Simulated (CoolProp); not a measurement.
The fluid at 507.31 K and 1.74 MPa flows at 0.5 m/s in a round tube of 50 mm bore and 0.25 µm roughness, fully developed (64/Re and Nu = 3.66 if laminar; Colebrook and Gnielinski if turbulent). The same conditions are run with several fluids, on thermodynamics alone (safety and materials aside).

Computed with CoolProp (reference Helmholtz-energy equation of state of each fluid (n-nonane: Lemmon 2006; n-decane: Lemmon 2006; n-dodecane: Lemmon 2004; m-xylene: Zhou 2012; ethylbenzene: Zhou 2012)).

```
fluid         Reynolds number  Darcy friction factor  pressure drop (Pa/m)  heat-transfer coefficient (W/(m² K))  mass flow (kg/h)
------------  ---------------  ---------------------  --------------------  ------------------------------------  ----------------
n-nonane               114000                 0.0175                  23.1                                   905              1860
n-decane                99300                 0.0180                  24.8                                   875              1940
n-dodecane              82100                 0.0188                  27.3                                   864              2060
m-xylene               138000                 0.0169                  27.5                                   962              2300
ethylbenzene           135000                 0.0169                  27.7                                   980              2310
```

Transport values come from each fluid's own correlations; those of ethylbenzene are estimates that may be off by 10 % or more.
